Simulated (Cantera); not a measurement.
## Equilibrium for silicon oxide and oxynitride deposition: TEOS + CO2

A closed system holds: 1 mol TEOS, a varied amount of CO2, at 0.100 bar.

Equilibrium computed with Cantera from the NASA thermochemical tables; the gas is ideal and each condensed phase is pure. Candidate condensed phases: C, C6H6, C7H8, C8H18, H2O, Si, SiC, SiO2; 123 gas species. The feed counts by its element totals alone. Mutual solubility and eutectic melting of coexisting phases are not modelled. The tables hold silica as quartz up to 1696 K and as liquid above; real silica turns to tridymite and cristobalite and melts near 1996 K. The numbers say what is thermodynamically allowed, not how fast it happens.

Stable condensed phases:

```
T in °C \ n(CO2) in mol
         0.37 0.47 0.61 0.79    1  1.3  1.7  2.2  2.9  3.7  4.8
   1452     A    A    A    A    A    A    A    A    A    B    B
   1377     A    A    A    A    A    A    A    A    A    C    C
   1302     A    A    A    A    A    A    A    A    A    C    C
   1227     D    E    E    E    E    E    E    E    E    E    E
   1152     E    E    E    E    E    E    E    E    E    E    E
   1077     E    E    E    E    E    E    E    E    E    E    E
   1002     E    E    E    E    E    E    E    E    E    E    E
    927     E    E    E    E    E    E    E    E    E    E    E
    852     E    E    E    E    E    E    E    E    E    E    E
    777     E    E    E    E    E    E    E    E    E    E    E
    702     E    E    E    E    E    E    E    E    E    E    E
    627     E    E    E    E    E    E    E    E    E    E    E
    552     E    E    E    E    E    E    E    E    E    E    E
    477     E    E    E    E    E    E    E    E    E    E    E
```

A: C + SiC; B: SiC; C: SiC + SiO2; D: C + SiC + SiO2; E: C + SiO2.
